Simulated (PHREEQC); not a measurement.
Part of a PHREEQC output (ion-association model, wateq4f.dat) (species under 1e-09 mol/kgw left out):

```
Initial solution 1.

-----------------------------Solution composition------------------------------

	Elements           Molality       Moles

	B                 1.020e-01   1.020e-01
	Cu(2)             2.600e-03   2.600e-03
	F                 4.080e-01   4.080e-01
	S(6)              2.600e-03   2.600e-03

----------------------------Description of solution----------------------------

                                       pH  =   1.098      Charge balance
                                       pe  =   4.000
                        Activity of water  =   0.996
                 Ionic strength (mol/kgw)  =   1.052e-01
                       Mass of water (kg)  =   1.000e+00
                 Total alkalinity (eq/kg)  =  -4.080e-01
                       Temperature (°C)  =  25.00
                  Electrical balance (eq)  =  -1.393e-10
 Percent error, 100*(Cat-|An|)/(Cat+|An|)  =  -0.00
                               Iterations  =  10
                                  Total H  = 1.111392e+02
                                  Total O  = 5.552900e+01

----------------------------Distribution of species----------------------------

                                               Log       Log       Log    mole V
   Species          Molality    Activity  Molality  Activity     Gamma  cm³/mol

   H+              9.699e-02   7.985e-02    -1.013    -1.098    -0.084      0.00
   H2O             5.551e+01   9.963e-01     1.744    -0.002     0.000     18.07
B             1.020e-01
   BF4-            9.619e-02   7.120e-02    -1.017    -1.148    -0.131     (0)
   H3BO3           3.175e-03   3.252e-03    -2.498    -2.488     0.011     (0)
   BF3OH-          2.410e-03   1.784e-03    -2.618    -2.749    -0.131     (0)
   BF2(OH)2-       2.244e-04   1.661e-04    -3.649    -3.780    -0.131     (0)
   BF(OH)3-        2.138e-07   1.583e-07    -6.670    -6.801    -0.131     (0)
Cu(2)         2.600e-03
   Cu+2            2.557e-03   1.009e-03    -2.592    -2.996    -0.404     (0)
   CuSO4           4.032e-05   4.130e-05    -4.395    -4.384     0.011     (0)
   CuF+            2.884e-06   2.245e-06    -5.540    -5.649    -0.109     (0)
F             4.080e-01
   BF4-            9.619e-02   7.120e-02    -1.017    -1.148    -0.131     (0)
   HF              1.429e-02   1.464e-02    -1.845    -1.835     0.011     (0)
   BF3OH-          2.410e-03   1.784e-03    -2.618    -2.749    -0.131     (0)
   H2F2            5.449e-04   5.583e-04    -3.264    -3.253     0.011     (0)
   BF2(OH)2-       2.244e-04   1.661e-04    -3.649    -3.780    -0.131     (0)
   F-              1.613e-04   1.222e-04    -3.792    -3.913    -0.120     (0)
   HF2-            9.059e-06   6.864e-06    -5.043    -5.163    -0.120     (0)
   CuF+            2.884e-06   2.245e-06    -5.540    -5.649    -0.109     (0)
   BF(OH)3-        2.138e-07   1.583e-07    -6.670    -6.801    -0.131     (0)
S(6)          2.600e-03
   HSO4-           2.013e-03   1.556e-03    -2.696    -2.808    -0.112     (0)
   SO4-2           5.469e-04   2.004e-04    -3.262    -3.698    -0.436     (0)
   CuSO4           4.032e-05   4.130e-05    -4.395    -4.384     0.011     (0)

------------------------------Saturation indices-------------------------------

  Phase               SI** log IAP   log K(298 K,   1 atm)

  Antlerite       -16.59     -8.30    8.29  Cu3(OH)4SO4
  Brochantite     -24.45     -9.11   15.34  Cu4(OH)6SO4
  Chalcanthite     -4.06     -6.70   -2.64  CuSO4:5H2O
  Cu(OH)2          -9.44     -0.80    8.64  Cu(OH)2
  CuF2            -10.20    -10.82   -0.62  CuF2
  CuF2:2H2O        -6.27    -10.82   -4.55  CuF2:2H2O
  CuOCuSO4        -19.03     -7.50   11.53  CuO:CuSO4
  CuSO4            -9.70     -6.69    3.01  CuSO4
  H2(g)           -10.20    -13.35   -3.15  H2
  H2O(g)           -1.51     -0.00    1.51  H2O
  Langite         -25.90     -9.11   16.79  Cu4(OH)6SO4:H2O
  O2(g)           -62.80    -65.69   -2.89  O2
  Tenorite         -8.42     -0.80    7.62  CuO

**For a gas, SI = log10(fugacity). Fugacity = pressure * phi / 1 atm.
  For ideal gases, phi = 1.
```

Task: What share of the S does its main species hold, and what mean charge does dissolved S carry?

Result: HSO4- holds 77 % of the S; over all its species the charge per S is -1.19.

Precipitation was switched off in this run. Species that the database lacks are ignored. Real BF4- forms and hydrolyses slowly; the run takes it at equilibrium. Rows of some solids may be left out of the saturation table. The pe isn't typed and stays at its default of 4, so the indices of metals, sulfur and redox gases mean little.
